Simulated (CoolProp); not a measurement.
A single-stage vapour-compression cycle with CHF3 (R23): evaporating at 196.15 K (dew point), condensing at 264.15 K (bubble point), superheat 2 K, subcooling 5 K, compressor efficiency 0.75, no pressure losses. Each further row changes one setting.

The numbers come from the reference Helmholtz-energy equation of state, Penoncello 2003 in CoolProp.

```json
[
 {"case": "as stated", "cooling COP": "1.49", "pressure ratio": "14.5", "discharge temperature (K)": "354.3", "refrigerating effect (kJ/kg)": "151", "volumetric capacity (kJ/m³)": "904"},
 {"case": "evaporating temperature 201.15 K", "cooling COP": "(withheld)", "pressure ratio": "(withheld)", "discharge temperature (K)": "(withheld)", "refrigerating effect (kJ/kg)": "153", "volumetric capacity (kJ/m³)": "1180"},
 {"case": "condensing temperature 259.15 K", "cooling COP": "(withheld)", "pressure ratio": "(withheld)", "discharge temperature (K)": "344.7", "refrigerating effect (kJ/kg)": "158", "volumetric capacity (kJ/m³)": "950"},
 {"case": "subcooling 10 K", "cooling COP": "(withheld)", "pressure ratio": "14.5", "discharge temperature (K)": "354.3", "refrigerating effect (kJ/kg)": "158", "volumetric capacity (kJ/m³)": "950"},
 {"case": "superheat 12 K", "cooling COP": "(withheld)", "pressure ratio": "14.5", "discharge temperature (K)": "368.6", "refrigerating effect (kJ/kg)": "158", "volumetric capacity (kJ/m³)": "891"},
 {"case": "compressor efficiency 0.65", "cooling COP": "1.29", "pressure ratio": "14.5", "discharge temperature (K)": "371.6", "refrigerating effect (kJ/kg)": "151", "volumetric capacity (kJ/m³)": "904"}
]
```

Question: Complete the blanks.

Answer: 
- evaporating temperature 201.15 K, cooling COP: 1.70
- evaporating temperature 201.15 K, pressure ratio: 11.1
- evaporating temperature 201.15 K, discharge temperature (K): 344.2
- condensing temperature 259.15 K, cooling COP: 1.68
- condensing temperature 259.15 K, pressure ratio: 12.5
- subcooling 10 K, cooling COP: 1.57
- superheat 12 K, cooling COP: 1.48
